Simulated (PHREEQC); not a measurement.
A made-up water analysis in mg/kgw, 9.7 °C, pH 1.86, pe 12.1: Na 163; K 44.8; Ca 55.2; Mg 21.4; Cl 157; S(6) as SO4 1760; Br 0.236; Cd 19.7; Si as SiO2 0.152; B 0.409; F 4.54.

Valence states are taken as typed.

The numbers come from PHREEQC with the ion-association model, phreeqc.dat.

Question: Give the saturation index SI = log(IAP/K) of SiO2(a) (SiO2), Gypsum (CaSO4:2H2O), Quartz (SiO2), Chalcedony (SiO2), Fluorite (CaF2), before anything precipitates. Which could form?

Answer: SiO2(a) -2.75; Gypsum -1.00; Quartz -1.37; Chalcedony -1.85; Fluorite -2.23. All of them are undersaturated. (pH 1.86.)

Away from 25 °C the constants follow the database's enthalpies or fits; those with neither stay at their 25 °C values. SiF6-2 is the database's only silicon fluoride. Real BF4- forms and hydrolyses slowly; the run takes it at equilibrium.

A positive SI says that a solid can form, not how fast.
